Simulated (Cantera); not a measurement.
An isothermal, constant-pressure homogeneous reactor starts with 0.908 % C2H6, 16.5 % O2, 82.6 % N2, at 1500 K and 2.66 atm.

Computed with Cantera and GRI-Mech 3.0 (53 species, 325 reactions). The temperature is held fixed by assumption; the heat of reaction is taken as removed at once.

x: mole fraction; the columns are a selection and need not sum to one.

| t (s) | x C2H6 | x O2 | x CO2 | x C2H | x C2H4 |
|---|---|---|---|---|---|
| 2.00e-6 | 0.00906 | 0.165 | 8.91e-10 | <1e-12 | ? |
| 9.25e-6 | 0.00883 | 0.165 | 4.50e-7 | <1e-12 | ? |
| 4.28e-5 | 4.94e-5 | 0.146 | 0.00108 | 3.48e-8 | ? |
| 0.000198 | <1e-12 | 0.134 | 0.0129 | <1e-12 | <1e-12 |
| 0.000917 | <1e-12 | 0.133 | 0.0175 | <1e-12 | <1e-12 |
| 0.00424 | <1e-12 | 0.133 | 0.0181 | <1e-12 | <1e-12 |
| 0.0196 | <1e-12 | 0.133 | 0.0181 | <1e-12 | <1e-12 |
| 0.0908 | <1e-12 | 0.133 | 0.0181 | <1e-12 | <1e-12 |
| 0.420 | <1e-12 | 0.133 | 0.0181 | <1e-12 | <1e-12 |
| 1.95 | <1e-12 | 0.133 | 0.0181 | <1e-12 | <1e-12 |
| 9.00 | <1e-12 | 0.133 | 0.0181 | <1e-12 | <1e-12 |

Q: Some entries are withheld; supply them.

A: 
- 2.00e-6, x C2H4: 1.03e-6
- 9.25e-6, x C2H4: 0.000144
- 4.28e-5, x C2H4: 0.00141
